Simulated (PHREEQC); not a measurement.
A made-up water analysis in mg/kgw, 25 °C, pH 6.6, pe 9.7:

| constituent | mg/kgw |
|---|---|
| Na | 3650 |
| K | 177 |
| Ca | 143 |
| Mg | 293 |
| Cl | 6690 |
| S(6) as SO4 | 97.2 |
| Alkalinity as HCO3 | 0.143 |
| B | 2.48 |
| O(0) (dissolved oxygen) | 2.04 |
| Cd | 73.1 |
| Li | 13 |
| Br | 117 |
| Ba | 2.75 |

Valence states are taken as typed.

All values are PHREEQC results (ion-association model, wateq4f.dat), not measurements.

Problem. The ionic strength comes out as 0.210 mol/kgw. What activity coefficients do CdBr+, KSO4-, Li+, CdCl+, Cd+2 get?

Solution. CdBr+ 0.74, KSO4- 0.74, Li+ 0.75, CdCl+ 0.74, Cd+2 0.31.

This is a speciation only: nothing precipitates in the calculation. Examples of supersaturated solids here: Barite. Others may be too.
